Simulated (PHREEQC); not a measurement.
PHREEQC input (ion-association model, wateq4f.dat):

```
SOLUTION_SPECIES
  PO4-3 + 3H+ = H3PO4  # constants of phreeqc.dat
    -log_k 21.721
    -delta_h -10.1 kJ
SOLUTION 1
  temp 45
  units mol/kgw
  pH 7 charge
  As(5) 0.0099
  P 0.44
  Cl 0.104
  Ca 0.052
END
```

Output (species under 1e-12 mol/kgw left out):

```
Initial solution 1.

-----------------------------Solution composition------------------------------

	Elements           Molality       Moles

	As(5)             9.900e-03   9.900e-03
	Ca                5.200e-02   5.200e-02
	Cl                1.040e-01   1.040e-01
	P                 4.400e-01   4.400e-01

----------------------------Description of solution----------------------------

                                       pH  =   1.252      Charge balance
                                       pe  =   4.000
                        Activity of water  =   0.989
                 Ionic strength (mol/kgw)  =   1.883e-01
                       Mass of water (kg)  =   1.000e+00
                 Total alkalinity (eq/kg)  =  -4.499e-01
                       Temperature (°C)  =  45.00
                  Electrical balance (eq)  =  -2.088e-12
 Percent error, 100*(Cat-|An|)/(Cat+|An|)  =  -0.00
                               Iterations  =  11
                                  Total H  = 1.123621e+02
                                  Total O  = 5.730582e+01

----------------------------Distribution of species----------------------------

                                               Log       Log       Log    mole V
   Species          Molality    Activity  Molality  Activity     Gamma  cm³/mol

   H+              7.055e-02   5.604e-02    -1.151    -1.252    -0.100      0.00
   H2O             5.551e+01   9.888e-01     1.744    -0.005     0.000     18.19
As(5)         9.900e-03
   H3AsO4          8.956e-03   9.353e-03    -2.048    -2.029     0.019     (0)
   H2AsO4-         9.438e-04   6.993e-04    -3.025    -3.155    -0.130     (0)
   HAsO4-2         3.109e-09   9.367e-10    -8.507    -9.028    -0.521     (0)
Ca            5.200e-02
   Ca+2            3.287e-02   1.032e-02    -1.483    -1.986    -0.503     (0)
   CaH2PO4+        1.913e-02   1.420e-02    -1.718    -1.848    -0.129     (0)
   CaHPO4          3.549e-07   3.706e-07    -6.450    -6.431     0.019     (0)
Cl            1.040e-01
   Cl-             1.040e-01   7.365e-02    -0.983    -1.133    -0.150     (0)
P             4.400e-01
   H3PO4           3.704e-01   3.868e-01    -0.431    -0.413     0.019     (0)
   H2PO4-          5.048e-02   3.749e-02    -1.297    -1.426    -0.129     (0)
   CaH2PO4+        1.913e-02   1.420e-02    -1.718    -1.848    -0.129     (0)
   CaHPO4          3.549e-07   3.706e-07    -6.450    -6.431     0.019     (0)
   HPO4-2          1.578e-07   4.614e-08    -6.802    -7.336    -0.534     (0)

------------------------------Saturation indices-------------------------------

  Phase               SI** log IAP   log K(318 K,   1 atm)

  As2O5(cr)       -11.92     -4.04    7.88  As2O5
  Ca3(AsO4)2:4w   -25.53    -44.43  -18.91  Ca3(AsO4)2:4H2O
  H2(g)           -10.50    -13.73   -3.23  H2
  H2O(g)           -1.03     -0.00    1.03  H2O
  Hydroxyapatite  -21.85    -26.94   -5.09  Ca5(PO4)3OH
  O2(g)           -55.86    -58.87   -3.01  O2
  Portlandite     -20.86      0.51   21.37  Ca(OH)2

**For a gas, SI = log10(fugacity). Fugacity = pressure * phi / 1 atm.
  For ideal gases, phi = 1.
```

No solid was allowed to form. H3PO4, which wateq4f.dat lacks, is added to it with the constant of phreeqc.dat. Away from 25 °C the constants follow the database's enthalpies or fits; those with neither stay at their 25 °C values. The database has no arsenate complexes of Ca. Rows of some solids may be left out of the saturation table. The pe isn't typed and stays at its default of 4, so the indices of metals, sulfur and redox gases mean little. Solids whose constants lack an enthalpy keep their 25 °C log K in the table.
